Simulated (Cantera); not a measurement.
Cantera run:

```python
import numpy as np
import cantera as ct

gas_names = """
    Br Br2 H HBr H2 N NH NH2 NH3 N2 N2H2 N2H4 Si SiBr SiBr2 SiBr3 SiBr4 SiH SiHBr3 SiH2 SiH2Br2 SiH3
    SiH3Br SiH4 SiN Si2 Si2N Si3
""".split()
cond_names = """
    Br2(cr) Br2(L) Si(cr) Si(L) Si3N4(a)
""".split()


# ... load() reads the species with a 1 bar reference pressure and builds the phases ...
atoms = {
    'Si': {'Si': 1},
    'HBr': {'H': 1, 'Br': 1},
    'N2': {'N': 2},
}
top_T = {'Si3N4(a)': 2400}  # K; cautious upper limits of use, not melting points


# ... equilibrate(T, P, feed) seeds the gas with the atoms and calls Mixture.equilibrate('TP', solver="vcs", rtol=1e-11, max_steps=5000) ...
results = []
feed = {'Si': 1, 'HBr': 1.1, 'N2': 0.6}  # mol
T = 1498.15  # K
for P in [1, 3.6, 13, 46, 170, 600, 2200, 7700, 28000, 100000]:
    mix = equilibrate(T, P, feed)
    results.append((T, P, feed, dict(zip(mix.species_names, mix.species_moles))))

top = {s: max(r[3][s] / sum(r[3][g] for g in gas_names) for r in results) for s in gas_names}
cols = sorted((s for s in top if top[s] > 0.0001), key=lambda s: -top[s])[:8]
seen = [c for c in cond_names if any(r[3].get(c, 0) > 1e-12 for r in results)]
print("log10 of partial pressures in bar; condensed amounts in mol")
print(f"{'P/Pa':>10s}" + "".join(f"{s[:9]:>10s}" for s in cols + seen))
for T, P, feed, n in results:
    ng = sum(n[g] for g in gas_names)
    print(f"{P:10.4g}" + "".join(f"{np.log10(max(n[s] / ng * P / 1e5, 1e-99)):10.3f}" for s in cols)
          + "".join(f"{n.get(c, 0):10.4g}" for c in seen))
```

Output:

```
log10 of partial pressures in bar; condensed amounts in mol
      P/Pa       HBr        N2        H2     SiBr2        Br     SiBr4     SiBr3    SiHBr3    Si(cr)  Si3N4(a)
         1    -5.901    -5.486    -5.629    -5.786    -5.845   -11.207    -9.136   -12.126    0.6926         0
       3.6    -5.300    -4.915    -5.065    -5.148    -5.526    -9.930    -8.179   -10.887    0.6455         0
        13    -4.718    -4.349    -4.502    -4.547    -5.226    -8.728    -7.277    -9.704    0.6175         0
        46    -3.997    -4.176    -3.846    -3.872    -4.834    -7.269    -6.210    -8.309         0     0.205
       170    -3.299    -3.664    -3.317    -3.346    -4.400    -5.875    -5.250    -7.084         0    0.2187
       600    -2.646    -3.192    -2.810    -2.860    -4.000    -4.590    -4.365    -5.945         0     0.234
      2200    -2.000    -2.736    -2.275    -2.408    -3.622    -3.382    -3.535    -4.848         0     0.251
      7700    -1.412    -2.323    -1.723    -2.059    -3.309    -2.408    -2.873    -3.910         0    0.2659
   2.8e+04    -0.839    -1.882    -1.128    -1.801    -3.033    -1.598    -2.339    -3.079         0    0.2755
     1e+05    -0.293    -1.387    -0.541    -1.627    -2.781    -0.920    -1.913    -2.359         0    0.2793
```

Method: chemical equilibrium by Gibbs-energy minimisation in Cantera with the NASA 1993 tables (ideal gas, pure condensed phases). N2 is the only nitrogen source here; it is nearly inert below about 1500 K, so the nitride shown seldom forms there in practice. The tables' values for SiBr3, SiBr are old estimates; treat these amounts as uncertain.
